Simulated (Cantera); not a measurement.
A Cantera script and what it prints.

```python
import numpy as np
import cantera as ct

gas_names = """
    H2O2
""".split()
cond_names = """
    LiOH(s) LiOH(L) Li(cr) Li(L)
""".split()


# ... load() reads the species with a 1 bar reference pressure and builds the phases ...
species = {s.name: s for s in load("nasa_gas.yaml", gas_names) + load("nasa_condensed.yaml", cond_names)}
# Each term lists the table entries of one substance; the one whose range holds T is used.
reactions = {
    '2 LiOH = 2 Li + H2O2(g)':
        [(-2, ['LiOH(s)', 'LiOH(L)']), (2, ['Li(cr)', 'Li(L)']), (1, ['H2O2'])],
}


def pick(names, T):
    return next(species[n] for n in names if species[n].thermo.min_temp <= T <= species[n].thermo.max_temp)


results = []
for label, terms in reactions.items():
    print(label)
    print("     T/K   dH/kJ  dS/(J/K)   dG/kJ   log10 K")
    for T in [875, 975, 1075, 1175, 1275, 1375, 1475, 1575, 1675]:
        used = [(nu, pick(names, T)) for nu, names in terms]
        dH = sum(nu * s.thermo.h(T) for nu, s in used) / 1e6
        dS = sum(nu * s.thermo.s(T) for nu, s in used) / 1e3
        dG = dH - T * dS / 1e3
        logK = -dG * 1e6 / (ct.gas_constant * T * np.log(10))
        results.append((label, T, dH, dS, dG, logK, [s.name for _, s in used]))
        print(f"{T:8g} {dH:8.1f} {dS:8.1f} {dG:8.1f} {logK:8.2f}")
```

Result:

```
2 LiOH = 2 Li + H2O2(g)
     T/K   dH/kJ  dS/(J/K)   dG/kJ   log10 K
     875    781.5    138.2    660.6   -39.43
     975    775.9    132.2    647.0   -34.66
    1075    770.6    127.0    634.1   -30.81
    1175    765.4    122.3    621.6   -27.63
    1275    760.3    118.2    609.6   -24.97
    1375    755.4    114.5    598.0   -22.72
    1475    750.7    111.2    586.7   -20.78
    1575    746.1    108.2    575.7   -19.09
    1675    741.7    105.5    565.1   -17.62
```

Source: NASA polynomial tables (part measured, part estimated), evaluated in Cantera. Condensed species are held in their standard states even where they would react or evaporate.
